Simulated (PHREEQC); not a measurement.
0.13 g of hydrous ferric oxide (600 m²/g; 0.2 weak and 0.005 strong sites per Fe, Dzombak-Morel constants, diffuse double layer) in 1 kg of water with 0.001 mol/kgw of an inert sodium salt and 0.0045 mmol/kgw NaF and 0.017 mmol/kgw CdCl2, at 25 °C; the pH is set by adding NaOH or the inert anion's acid. Oxygen alone is held at its pressure in air (log pO2 = -0.68). CO2 from the air is kept out. Precipitation was switched off in this run.

Equilibrium calculation in PHREEQC: ion-association model, wateq4f.dat.

| pH | F sorbed (%) | Cd sorbed (%) | surface charge σ (C/m²) | surface potential ψ (mV) |
|---|---|---|---|---|
| 3 | 96.6 | 0.0 | 0.252 | 232 |
| 3.67 | 97.2 | 0.0 | 0.153 | 219 |
| 4.33 | 94.9 | 0.0 | ? | 196 |
| 5 | 86.6 | 0.2 | 0.051 | ? |
| 5.67 | 65.1 | 3.1 | 0.027 | 136 |
| 6.33 | 33.5 | 22.5 | ? | 102 |
| 7 | 11.1 | 48.8 | 0.006 | 67 |
| 7.67 | 2.9 | 86.4 | 0.002 | 31 |
| 8.33 | 0.7 | 99.1 | 0.000 | -6 |
| 9 | 0.2 | 100.0 | -0.004 | -45 |
| 9.67 | 0.0 | 100.0 | -0.009 | -83 |
| 10.33 | 0.0 | 100.0 | -0.021 | -118 |
| 11 | 0.0 | 100.0 | -0.049 | -149 |

### Question
Fill in the missing entries.

### Answer

- 4.33, surface charge σ (C/m²): 0.090
- 5, surface potential ψ (mV): 168
- 6.33, surface charge σ (C/m²): 0.014

Species that the database lacks are ignored. The oxide is taken as insoluble; below pH 4 it would dissolve.
